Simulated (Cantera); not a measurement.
Predominance diagram of Mg at 602 °C against the partial pressures of O2 and Cl2 (log10, bar). Cantera with NASA thermochemical tables; ideal gases at 1 bar, condensed phases pure. Candidates: Mg(s), MgCl2(s), MgO(s). Only these pure phases compete in this equilibrium. Not in the tables: oxide halides.

**Question.** Which phase is stable at these pairs, and which metal-bearing vapour leads over it? (-7.7, -9.2); (-10.4, 0); (-4.2, -27.8); (-15.3, -4.6); (-11.8, -23.1); (-6.3, -23.1); (-7.7, -37)

**Answer.** 
| log p(O2) | log p(Cl2) | phase | chief vapour | log p (bar) |
|---|---|---|---|---|
| -7.7 | -9.2 | MgO(s) | MgCl2 | -11.1 |
| -10.4 | 0 | MgCl2(s) | MgCl2 | -5.5 |
| -4.2 | -27.8 | MgO(s) | MgO | -29.8 |
| -15.3 | -4.6 | MgCl2(s) | MgCl2 | -5.5 |
| -11.8 | -23.1 | MgO(s) | MgCl2 | -23.0 |
| -6.3 | -23.1 | MgO(s) | MgCl2 | -25.7 |
| -7.7 | -37 | MgO(s) | Mg | -29.3 |
